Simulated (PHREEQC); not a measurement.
Predominance of As at 25 °C: total As 0.0001 mol/kgw, F 0.0015, in an inert sodium salt; pH is set by adding NaOH or an inert acid, and the ionic strength runs from 0.0058 to 0.14 mol/kgw over the map. No CO2 enters from the air. The second axis is pe, inside the stability field of water, with full redox equilibrium. Solids allowed: Arsenolite, As_native. Others were left out.  Each point names the form that holds most of the As.

Model: ion-association model, wateq4f.dat, run in PHREEQC.

Q: Which form predominates at each of these points? (1) pH 13, pe -3 (Eh -0.18 V); (2) pH 9, pe 9 (Eh 0.53 V); (3) pH 4, pe 2 (Eh 0.12 V); (4) pH 1, pe 17 (Eh 1.01 V).

A: (1) AsO4-3; (2) HAsO4-2; (3) H3AsO3 (aq); (4) H3AsO4 (aq).

Phases and species missing from the database can't appear, and slow reactions may keep a real system off this map.
